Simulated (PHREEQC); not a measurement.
PHREEQC input (ion-association model, wateq4f.dat):

```
SOLUTION_MASTER_SPECIES
  An  An-  0  An  62.0  # stands for a non-complexing anion
SOLUTION_SPECIES
  An- = An-
    -log_k 0
    -gamma 3.0 0
PHASES
  Fix_H+
    H+ = H+
    -log_k 0
SOLUTION 1
  temp 25
  units mmol/kgw
  pH 7 charge
  Cl 14.662
  Ba 7.3
  S(6) 0.57
  Zn 0.57
  Cd 0.031
  Na 300
  An 300
END
SELECTED_OUTPUT 1
  -reset false
  -pH true
  -pe true
  -ionic_strength true
  -water true
  -totals Ba Cd Cl Na S Zn S(-2) S(6)
  -molalities Hfo_wOH Hfo_wOH2+ Hfo_wO- Hfo_sOH Hfo_sOH2+ Hfo_sO- Hfo_sOHBa+2 Hfo_wOBa+ Hfo_sOZn+ Hfo_wOZn+
    Hfo_wSO4- Hfo_wOHSO4-2 Hfo_sOCd+ Hfo_wOCd+
  -saturation_indices Barite Zincite(c) Zn4(OH)6SO4 Zn5(OH)8Cl2 Cd(OH)2 CdOHCl Halite Mirabilite Goslarite
USER_PUNCH 1
  -headings sigma psi
  10 PUNCH EDL("sigma", "Hfo"), EDL("psi", "Hfo")
PRINT
  -reset false
USE solution 1
SURFACE 1
  Hfo_wOH 0.00494382 600 2.2
  Hfo_sOH 0.000123596
EQUILIBRIUM_PHASES 1
  Fix_H+ -4 HAn 10
    -force_equality true
  O2(g) -0.68 10
END
# ... the last block is repeated for the other 16 points of pH, with NaOH or the acid as the point needs
```

Selected output (columns that matter, 17 of 17 rows; pH added in front):

```
pH	mu	Ba	Cd	Cl	Na	S	Zn	si_Barite	si_Zincite(c)	si_Zn4(OH)6SO4	si_Zn5(OH)8Cl2	si_Cd(OH)2	si_CdOHCl	si_Halite
4	0.32571	0.0072995	3.0988e-05	0.014662	0.3	4.6502e-05	0.00056902	2.0852	-6.9425	-24.766	-29.537	-10.85	-6.7208	-4.2519
4.38	0.32552	0.0072989	3.0938e-05	0.014662	0.3	5.3972e-05	0.00056484	2.1506	-6.1856	-22.434	-26.512	-10.091	-6.3415	-4.2519
4.75	0.32528	0.0072976	3.0731e-05	0.014662	0.3	6.9168e-05	0.00054804	2.2586	-5.4587	-20.158	-23.618	-9.354	-5.9744	-4.2518
5.12	0.32494	0.0072961	3.02e-05	0.014662	0.3	9.8194e-05	0.00050735	2.411	-4.7522	-17.919	-20.825	-8.6216	-5.612	-4.2518
5.5	0.32455	0.0072959	2.9497e-05	0.014662	0.3	0.00015044	0.00045463	2.5965	-4.04	-15.645	-18.024	-7.8721	-5.2423	-4.2517
5.88	0.32411	0.0072966	2.8598e-05	0.014662	0.3	0.00022943	0.00038047	2.7799	-3.3575	-13.491	-15.371	-7.1258	-4.8759	-4.2516
6.25	0.32352	0.0072966	2.6246e-05	0.014662	0.3	0.00032139	0.00024544	2.9267	-2.8083	-11.887	-13.365	-6.4234	-4.5434	-4.2514
6.62	0.32292	0.0072952	2.0188e-05	0.014662	0.3	0.00041003	0.00010575	3.0328	-2.4346	-11.025	-12.236	-5.7978	-4.2876	-4.2512
7	0.32252	0.0072907	1.0721e-05	0.014662	0.3	0.00048436	3.2975e-05	3.1051	-2.1822	-10.703	-11.734	-5.3132	-4.1829	-4.251
7.38	0.32265	0.007279	3.889e-06	0.014662	0.30039	0.00053261	9.0984e-06	3.1453	-1.9853	-10.634	-11.509	-4.9944	-4.244	-4.2504
7.75	0.32279	0.0072536	1.2162e-06	0.014662	0.30078	0.00055584	2.5637e-06	3.1622	-1.8059	-10.638	-11.352	-4.7607	-4.3803	-4.2499
8.12	0.32289	0.0072045	3.7112e-07	0.014662	0.30115	0.0005651	7.7305e-07	3.1665	-1.6201	-10.627	-11.163	-4.5394	-4.529	-4.2494
8.5	0.32291	0.0071014	1.1368e-07	0.014662	0.3016	0.00056838	2.8851e-07	3.1634	-1.408	-10.535	-10.862	-4.3009	-4.6706	-4.2487
8.88	0.32279	0.0068758	4.0632e-08	0.014661	0.30225	0.0005694	2.0937e-07	3.1517	-1.1259	-10.165	-10.212	-4.0057	-4.7553	-4.2478
9.25	0.32253	0.0065258	2.0461e-08	0.014661	0.30309	0.00056973	3.5864e-07	3.1319	-0.7257	-9.3013	-8.9511	-3.6029	-4.7225	-4.2465
9.62	0.32225	0.0061697	1.4931e-08	0.014661	0.30391	0.00056985	1.0798e-06	3.1104	-0.2011	-7.9399	-7.0676	-3.082	-4.5715	-4.2453
10	0.3221	0.0059063	1.5632e-08	0.014661	0.30456	0.00056991	4.537e-06	3.0934	0.4263	-6.1885	-4.6907	-2.4632	-4.3327	-4.2444
```

Along this series the solution becomes supersaturated in solids that the run did not let form, among them Barite, Zincite(c).
